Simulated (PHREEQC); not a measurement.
Part of a PHREEQC output (ion-association model, phreeqc.dat) (species under 1e-09 mol/kgw left out):

```
Initial solution 1.

-----------------------------Solution composition------------------------------

	Elements           Molality       Moles

	F                 2.346e-01   2.346e-01
	K                 7.000e-02   7.000e-02
	N(-3)             8.200e-02   8.200e-02
	P                 3.100e-04   3.100e-04
	S(6)              7.900e-04   7.900e-04
	Si                9.300e-05   9.300e-05

----------------------------Description of solution----------------------------

                                       pH  =   3.322      Charge balance
                                       pe  =   4.000
    Specific Conductance (µS/cm,  20°C)  = 13174
                        Density (g/cm³)  =   1.00375
                               Volume (L)  =   1.00510
                        Activity of water  =   0.994
                 Ionic strength (mol/kgw)  =   1.530e-01
                       Mass of water (kg)  =   1.000e+00
                 Total alkalinity (eq/kg)  =  -8.445e-02
                       Temperature (°C)  =  20.00
                  Electrical balance (eq)  =  -1.911e-17
 Percent error, 100*(Cat-|An|)/(Cat+|An|)  =  -0.00
                               Iterations  =  20
                                  Total H  = 1.114251e+02
                                  Total O  = 5.551062e+01

----------------------------Distribution of species----------------------------

                                               Log       Log       Log    mole V
   Species          Molality    Activity  Molality  Activity     Gamma  cm³/mol

   H+              5.888e-04   4.766e-04    -3.230    -3.322    -0.092      0.00
   H2O             5.551e+01   9.939e-01     1.744    -0.003     0.000     18.05
F             2.346e-01
   F-              1.244e-01   9.085e-02    -0.905    -1.042    -0.137     -1.06
   HF              5.735e-02   5.940e-02    -1.241    -1.226     0.015     12.26
   HF2-            2.612e-02   1.986e-02    -1.583    -1.702    -0.119     22.13
   SiF6-2          9.300e-05   3.064e-05    -4.032    -4.514    -0.482     43.52
K             7.000e-02
   K+              6.992e-02   5.133e-02    -1.155    -1.290    -0.134      9.12
   KSO4-           7.505e-05   5.734e-05    -4.125    -4.242    -0.117     34.29
   KHPO4-          3.745e-09   2.861e-09    -8.427    -8.543    -0.117     38.97
N(-3)         8.200e-02
   NH4+            8.183e-02   5.796e-02    -1.087    -1.237    -0.150     18.05
   NH4SO4-         1.706e-04   1.297e-04    -3.768    -3.887    -0.119     36.80
   NH3             4.670e-08   4.838e-08    -7.331    -7.315     0.015     24.19
P             3.100e-04
   H2PO4-          2.955e-04   2.258e-04    -3.529    -3.646    -0.117     33.80
   H3PO4           1.439e-05   1.491e-05    -4.842    -4.827     0.015     47.12
   HPO4-2          8.677e-08   2.859e-08    -7.062    -7.544    -0.482      8.15
   KHPO4-          3.745e-09   2.861e-09    -8.427    -8.543    -0.117     38.97
S(6)          7.900e-04
   SO4-2           5.348e-04   1.737e-04    -3.272    -3.760    -0.488     15.09
   NH4SO4-         1.706e-04   1.297e-04    -3.768    -3.887    -0.119     36.80
   KSO4-           7.505e-05   5.734e-05    -4.125    -4.242    -0.117     34.29
   HSO4-           9.515e-06   7.234e-06    -5.022    -5.141    -0.119     40.22
Si            9.300e-05
   SiF6-2          9.300e-05   3.064e-05    -4.032    -4.514    -0.482     43.52

------------------------------Saturation indices-------------------------------

  Phase               SI** log IAP   log K(293 K,   1 atm)

  Chalcedony      -11.75    -15.36   -3.61  SiO2
  H2(g)           -14.68    -17.77   -3.09  H2
  H2O(g)           -1.64     -0.00    1.63  H2O
  NH3(g)           -9.22     -7.32    1.90  NH3
  O2(g)           -55.63    -58.48   -2.85  O2
  Quartz          -11.31    -15.36   -4.06  SiO2
  SiO2(a)         -12.61    -15.36   -2.75  SiO2

**For a gas, SI = log10(fugacity). Fugacity = pressure * phi / 1 atm.
  For ideal gases, phi = 1.
```

Question: What share of the P does its main species hold, and what mean charge does dissolved P carry?

Answer: H2PO4- holds 95 % of the P; over all its species the charge per P is -0.95.

This is a speciation only: nothing precipitates in the calculation. SiF6-2 is the database's only silicon fluoride. Rows of some solids may be left out of the saturation table. The pe isn't typed and stays at its default of 4, so the indices of metals, sulfur and redox gases mean little. The printed conductance leaves out ions that have no diffusion coefficient in the database.
